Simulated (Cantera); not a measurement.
Reactions in the system Cl-H-N-Ti

Cantera with NASA thermochemical tables; ideal gases at 1 bar, condensed phases pure. Values are per mole of reaction as written; species without (g) are pure solids or liquids, kept so even where they would boil at 1 bar.

2 N₂(g) + TiCl₄(g) + 8 H₂(g) ⇌ 4 NH₄Cl + Ti

```
T (K)  ΔH° (kJ)  ΔS° (J/K)  ΔG° (kJ)  log10 K
-----  --------  ---------  --------  -------
300      -495.1    -1373.0     -83.2    14.48
448      -490.6    -1362.0     119.6   -13.94
498      -474.7    -1327.2     186.3   -19.54
548      -474.5    -1326.9     252.6   -24.08
598      -473.3    -1324.8     318.9   -27.86
648      -471.0    -1321.1     385.1   -31.04
698      -467.6    -1316.1     451.0   -33.75
748      -463.2    -1310.0     516.7   -36.08
```
